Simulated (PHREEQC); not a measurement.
PHREEQC input (ion-association model, wateq4f.dat):

```
SOLUTION 1
  temp 48
  units mol/kgw
  pH 7 charge
  K 0.00096
  S(6) 0.0005
  Cu(2) 0.0005
END
```

Output (species under 1e-12 mol/kgw left out):

```
Initial solution 1.

-----------------------------Solution composition------------------------------

	Elements           Molality       Moles

	Cu(2)             5.000e-04   5.000e-04
	K                 9.600e-04   9.600e-04
	S(6)              5.000e-04   5.000e-04

----------------------------Description of solution----------------------------

                                       pH  =   8.022      Charge balance
                                       pe  =   4.000
                        Activity of water  =   1.000
                 Ionic strength (mol/kgw)  =   1.518e-03
                       Mass of water (kg)  =   1.000e+00
                 Total alkalinity (eq/kg)  =   9.600e-04
                       Temperature (°C)  =  48.00
                  Electrical balance (eq)  =  -1.952e-18
 Percent error, 100*(Cat-|An|)/(Cat+|An|)  =  -0.00
                               Iterations  =  12
                                  Total H  = 1.110134e+02
                                  Total O  = 5.550918e+01

----------------------------Distribution of species----------------------------

                                               Log       Log       Log    mole V
   Species          Molality    Activity  Molality  Activity     Gamma  cm³/mol

   OH-             5.191e-06   4.959e-06    -5.285    -5.305    -0.020     (0)
   H+              9.921e-09   9.506e-09    -8.003    -8.022    -0.019      0.00
   H2O             5.551e+01   1.000e+00     1.744    -0.000     0.000     18.22
Cu(2)         5.000e-04
   Cu(OH)2         4.574e-04   4.575e-04    -3.340    -3.340     0.000     (0)
   Cu2(OH)2+2      1.895e-05   1.580e-05    -4.722    -4.801    -0.079     (0)
   Cu+2            2.363e-06   1.979e-06    -5.627    -5.704    -0.077     (0)
   CuOH+           2.178e-06   2.082e-06    -5.662    -5.682    -0.020     (0)
   CuSO4           1.939e-07   1.940e-07    -6.712    -6.712     0.000     (0)
   Cu(OH)3-        3.035e-09   2.900e-09    -8.518    -8.538    -0.020     (0)
K             9.600e-04
   K+              9.560e-04   9.133e-04    -3.020    -3.039    -0.020     (0)
   KSO4-           4.035e-06   3.859e-06    -5.394    -5.414    -0.019     (0)
S(6)          5.000e-04
   SO4-2           4.958e-04   4.143e-04    -3.305    -3.383    -0.078     (0)
   KSO4-           4.035e-06   3.859e-06    -5.394    -5.414    -0.019     (0)
   CuSO4           1.939e-07   1.940e-07    -6.712    -6.712     0.000     (0)
   HSO4-           6.902e-10   6.597e-10    -9.161    -9.181    -0.020     (0)

------------------------------Saturation indices-------------------------------

  Phase               SI** log IAP   log K(321 K,   1 atm)

  Antlerite         3.30     11.59    8.29  Cu3(OH)4SO4
  Brochantite       6.59     21.93   15.34  Cu4(OH)6SO4
  Chalcanthite     -6.52     -9.09   -2.56  CuSO4:5H2O
  Cu(OH)2           2.50     10.34    7.84  Cu(OH)2
  CuOCuSO4         -8.41      1.25    9.66  CuO:CuSO4
  CuSO4           -11.14     -9.09    2.06  CuSO4
  H2(g)           -24.04    -27.29   -3.24  H2
  H2O(g)           -0.96     -0.00    0.96  H2O
  Langite           7.22     21.93   14.71  Cu4(OH)6SO4:H2O
  O2(g)           -27.89    -30.92   -3.02  O2
  Tenorite          3.52     10.34    6.82  CuO

**For a gas, SI = log10(fugacity). Fugacity = pressure * phi / 1 atm.
  For ideal gases, phi = 1.
```

This is a speciation only: nothing precipitates in the calculation. The solution is supersaturated, for example in Cu(OH)2, Tenorite (slow to form), so a real one may precipitate; this is no full list. Constants without temperature data keep their 25 °C values here. The database's constant for dissolved Cu(OH)2 is higher than later reviews accept. Rows of some solids may be left out of the saturation table. The pe isn't typed and stays at its default of 4, so the indices of metals, sulfur and redox gases mean little. Solids whose constants lack an enthalpy keep their 25 °C log K in the table.
